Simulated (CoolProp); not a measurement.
The fluid at 293.15 K and 0.00468 MPa (gas) is heated at constant pressure to 420.6 K. The same conditions are run with several fluids, on thermodynamics alone (safety and materials aside).

The numbers come from the reference Helmholtz-energy equation of state of each fluid (ethanol: Schroeder 2014; nitrogen: Span 2000; R11: Jacobsen 1992; R1234ze(Z): Akasaka 2019) in CoolProp.

**Question.** Rank ethanol, nitrogen, R11, R1234ze(Z) by heat (kJ/kg), highest first.

**Answer.** ethanol (207), nitrogen (133), R1234ze(Z) (119), R11 (78.2)

```csv
fluid,final density (kg/m³)
ethanol,0.0617
nitrogen,0.0375
R11,0.184
R1234ze(Z),0.153
```
